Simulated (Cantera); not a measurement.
**Equilibrium for metals in furnace atmospheres: Al + NH3 + CO**

Feed: 1 mol Al, 6.8 mol NH3, 0.55 mol CO.

Method: chemical equilibrium by Gibbs-energy minimisation in Cantera with the NASA 1993 tables (ideal gas, pure condensed phases). Candidate condensed phases: Al, AlN, Al2O3, C, C6H6, C7H8, C8H18, H2O; 148 gas species. Mutual solubility and eutectic melting of coexisting phases are not modelled. Rates play no part.

Stable condensed phases:

```
T in °C \ P in Pa
              10      41     160     670    2700   11000   45000  180000  740000 3000000
   1100        A       A       A       A       B       B       B       B       B       A
   1050        A       A       A       B       B       B       B       B       B       A
   1000        A       A       B       B       B       B       B       B       B       A
    950        A       B       B       B       B       B       B       B       A       A
    900        B       B       B       B       B       B       B       B       A       A
    850        B       B       B       B       B       B       B       B       A       A
    800        B       B       B       B       B       B       B       B       A       A
    750        B       B       B       B       B       B       B       A       A       A
    700        B       B       B       B       B       B       B       A       A       A
    650        B       B       B       B       B       B       A       A       A       A
    600        B       B       B       B       B       B       A       A       A       A
    550        B       B       B       B       B       A       A       A       A       A
    500        B       B       B       B       B       A       A       A       A       A
    450        B       B       B       B       A       A       A       A       A       A
```

A: AlN + Al2O3; B: AlN + Al2O3 + C.
